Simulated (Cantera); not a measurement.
A Cantera script and its output.

```python
import numpy as np
import cantera as ct

gas = ct.Solution("gri30.yaml")
gas.TPX = 1400, 1100000, {'C2H4': 0.0034, 'O2': 0.0023, 'N2': 1}
reactor = ct.IdealGasConstPressureReactor(gas, energy="off", clone=False)
net = ct.ReactorNet([reactor])
net.rtol, net.atol = 1e-08, 1e-18
show = ['C2H4', 'O2', 'CH2CO', 'OH', 'CO2', 'HCN']
times = np.geomspace(3e-06, 70, 13)

steps = ct.SolutionArray(gas, extra=["t"])
rows = []
print(f"{'t/s':>10s}{'T/K':>9s}{'P/Pa':>11s}" + "".join(f"{s:>11s}" for s in show))
for t in times:
    while net.time < t:
        t_next = net.step()
        steps.append(gas.state, t=t_next)
    rows.append([np.interp(t, steps.t, y) for y in (steps.T, steps.P, *steps(*show).X.T)])
    print(f"{t:10.3e}{rows[-1][0]:9.1f}{rows[-1][1]:11.4g}" + "".join(f"{x:11.3e}" for x in rows[-1][2:]))
rate = np.gradient(steps.T, steps.t)
print("integrator steps:", len(steps.t))
if steps.T.max() > steps.T[0] + 200:
    print(f"time of steepest temperature rise: {steps.t[rate.argmax()]:.4e} s")
gas.TPX = 1400, 1100000, {'C2H4': 0.0034, 'O2': 0.0023, 'N2': 1}
gas.equilibrate("TP")
print(f"equilibrium (TP): T = {gas.T:.1f} K  " + "  ".join(f"{s} {gas[s].X[0]:.3e}" for s in show))
```

It prints:

```
       t/s      T/K       P/Pa       C2H4         O2      CH2CO         OH        CO2        HCN
 3.000e-06   1400.0    1.1e+06  3.381e-03  2.287e-03  4.101e-11  7.414e-12  1.288e-15  3.487e-19
 1.233e-05   1400.0    1.1e+06  3.381e-03  2.287e-03  9.897e-10  8.770e-11  1.537e-13  1.062e-17
 5.071e-05   1400.0    1.1e+06  3.379e-03  2.286e-03  3.996e-07  2.470e-08  1.847e-10  9.791e-15
 2.085e-04   1400.0    1.1e+06  2.023e-03  1.474e-03  1.798e-04  1.874e-06  3.275e-05  1.254e-07
 8.573e-04   1400.0    1.1e+06  1.049e-03  7.115e-04  1.060e-04  3.078e-07  9.058e-05  2.456e-07
 3.525e-03   1400.0    1.1e+06  4.853e-04  3.009e-04  3.958e-05  5.036e-08  1.350e-04  2.979e-07
 1.449e-02   1400.0    1.1e+06  1.742e-04  1.065e-04  1.163e-05  9.486e-09  1.662e-04  3.191e-07
 5.958e-02   1400.0    1.1e+06  6.118e-05  2.903e-05  2.069e-06  2.390e-09  1.878e-04  3.260e-07
 2.450e-01   1400.0    1.1e+06  4.145e-05  4.335e-06  2.345e-07  9.498e-10  2.061e-04  3.276e-07
 1.007e+00   1400.0    1.1e+06  4.112e-05  3.012e-08  6.315e-08  7.484e-10  2.399e-04  3.280e-07
 4.141e+00   1400.0    1.1e+06  4.328e-05  7.276e-16  5.583e-08  6.813e-10  3.299e-04  3.278e-07
 1.703e+01   1400.0    1.1e+06  4.675e-05  5.708e-16  4.602e-08  5.789e-10  4.161e-04  3.259e-07
 7.000e+01   1400.0    1.1e+06  4.856e-05  3.281e-16  3.263e-08  4.404e-10  3.484e-04  3.188e-07
integrator steps: 2192
equilibrium (TP): T = 1400.0 K  C2H4 1.080e-06  O2 4.140e-25  CH2CO 3.701e-10  OH 1.025e-14  CO2 9.834e-09  HCN 2.073e-03
```

Cantera simulation using GRI-Mech 3.0 (53 species, 325 reactions); the numbers are that mechanism's predictions, not measurements. GRI-Mech 3.0 was tuned for natural gas; its chemistry of ethylene as a main component is partial and can be far from experiment. GRI-Mech 3.0 stops at C3 and has no aromatics, soot or wall deposition, so with more carbon than oxygen in the feed, carbon stays in small species such as C2H2 where larger ones or solid carbon would form.
